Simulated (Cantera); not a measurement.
A Cantera script and what it prints.

```python
import numpy as np
import cantera as ct

gas_names = """
    O
""".split()
cond_names = """
    HgO(s) Hg(cr) Hg(L)
""".split()


# ... load() reads the species with a 1 bar reference pressure and builds the phases ...
species = {s.name: s for s in load("nasa_gas.yaml", gas_names) + load("nasa_condensed.yaml", cond_names)}
# Each term lists the table entries of one substance; the one whose range holds T is used.
reactions = {
    'HgO = Hg + O(g)':
        [(-1, ['HgO(s)']), (1, ['Hg(cr)', 'Hg(L)']), (1, ['O'])],
}


def pick(names, T):
    return next(species[n] for n in names if species[n].thermo.min_temp <= T <= species[n].thermo.max_temp)


results = []
for label, terms in reactions.items():
    print(label)
    print("     T/K   dH/kJ  dS/(J/K)   dG/kJ   log10 K")
    for T in [300, 473, 548, 623, 698, 773]:
        used = [(nu, pick(names, T)) for nu, names in terms]
        dH = sum(nu * s.thermo.h(T) for nu, s in used) / 1e6
        dS = sum(nu * s.thermo.s(T) for nu, s in used) / 1e3
        dG = dH - T * dS / 1e3
        logK = -dG * 1e6 / (ct.gas_constant * T * np.log(10))
        results.append((label, T, dH, dS, dG, logK, [s.name for _, s in used]))
        print(f"{T:8g} {dH:8.1f} {dS:8.1f} {dG:8.1f} {logK:8.2f}")
```

Output:

```
HgO = Hg + O(g)
     T/K   dH/kJ  dS/(J/K)   dG/kJ   log10 K
     300    340.0    166.8    289.9   -50.48
     473    340.2    167.6    260.9   -28.81
     548    339.9    167.1    248.4   -23.67
     623    339.5    166.4    235.9   -19.78
     698    339.0    165.6    223.4   -16.72
     773    338.4    164.7    211.0   -14.26
```

Cantera with NASA thermochemical tables; ideal gases at 1 bar, condensed phases pure. Condensed species are held in their standard states even where they would react or evaporate.
